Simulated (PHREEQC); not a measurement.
City or well water (model solution)

A made-up water analysis in mg/L, 25 °C, pH 8.79, pe 8.7: Na 5.4; K 59.6; Ca 22.1; Mg 21.4; Cl 17; S(6) as SO4 62; Alkalinity as HCO3 172; N(5) as NO3 0.7; Zn 0.0444; Sr 0.0524; O(0) (dissolved oxygen) 0.925; Si as SiO2 0.3.

Valence states are taken as typed.

Computed with PHREEQC (ion-association model, wateq4f.dat).

Task: Give the saturation index SI = log(IAP/K) of Chalcedony (SiO2), SiO2(a) (SiO2), before anything precipitates. Which could form?

Result: Chalcedony -1.79; SiO2(a) -2.63. All of them are undersaturated. (pH 8.79.)

The database's zinc carbonate complexes are estimates, stronger than later reviews accept.

A positive SI says that a solid can form, not how fast.
